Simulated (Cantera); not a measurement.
Standard-state values (1 bar) from the NASA 1993 polynomials, evaluated with Cantera. Values are per mole of reaction as written; species without (g) are pure solids or liquids, kept so even where they would boil at 1 bar. VN, VO: taken at fixed stoichiometry.

Question: Between 475 and 2275 K, where is each reaction favourable under standard conditions?
- VO + NO(g) → O2(g) + VN

Answer: 
- VO + NO(g) → O2(g) + VN: ΔG° is 127 kJ at 475 K and 162 kJ at 2275 K; it stays positive (K < 1). ΔH° is 57 kJ and ΔS° -46 J/K at 2275 K.
